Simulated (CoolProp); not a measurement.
A single-stage vapour-compression cycle with the fluid: evaporating at 303.15 K (dew point), condensing at 338.15 K (bubble point), superheat 2 K, subcooling 2 K, compressor efficiency 0.8, no pressure losses. The same conditions are run with several fluids, on thermodynamics alone (safety and materials aside).

The numbers come from the reference Helmholtz-energy equation of state of each fluid (cyclopropane: Polt 1992; CH2F2 (R32): Tillner-Roth 1997; isopentane: Lemmon 2006; R22: Kamei 1995; ethanol: Schroeder 2014; propylene: Lemmon 2013) in CoolProp. The equations of Platzer and Polt are older, rougher fits.

Rank cyclopropane, CH2F2 (R32), isopentane, R22, ethanol, propylene by cooling COP, highest first.

ethanol (6.40), isopentane (5.98), cyclopropane (5.84), R22 (5.37), propylene (5.12), CH2F2 (R32) (4.88)

```tsv
fluid	pressure ratio	discharge temperature (K)	refrigerating effect (kJ/kg)	volumetric capacity (kJ/m³)
cyclopropane	2.26	354.1	318	5060
CH2F2 (R32)	2.27	367.5	190	10200
isopentane	2.86	338.2	266	865
R22	2.27	358.3	134	6710
ethanol	5.56	388.6	832	159
propylene	2.14	350.8	231	6320
```

The compression ends wet for: isopentane.
